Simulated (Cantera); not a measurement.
Cantera with NASA thermochemical tables; ideal gases at 1 bar, condensed phases pure. Values are per mole of reaction as written; species without (g) are pure solids or liquids, kept so even where they would boil at 1 bar.

Between 948 and 1648 K, where is each reaction favourable under standard conditions?
- 2 Mg + NO2(g) ⇌ N(g) + 2 MgO
- Mg + NO2(g) ⇌ MgO + NO(g)
- N2O(g) + MgO ⇌ 2 NO(g) + Mg(g)


- 2 Mg + NO2(g) ⇌ N(g) + 2 MgO: ΔG° is -676 kJ at 948 K and -604 kJ at 1648 K; it stays negative (K > 1). ΔH° is -772 kJ and ΔS° -102 J/K at 1648 K.
- Mg + NO2(g) ⇌ MgO + NO(g): ΔG° is -513 kJ at 948 K and -485 kJ at 1648 K; it stays negative (K > 1). ΔH° is -551 kJ and ΔS° -40 J/K at 1648 K.
- N2O(g) + MgO ⇌ 2 NO(g) + Mg(g): ΔG° is 546 kJ at 948 K and 331 kJ at 1648 K; it stays positive (K < 1). ΔH° is 828 kJ and ΔS° 302 J/K at 1648 K.
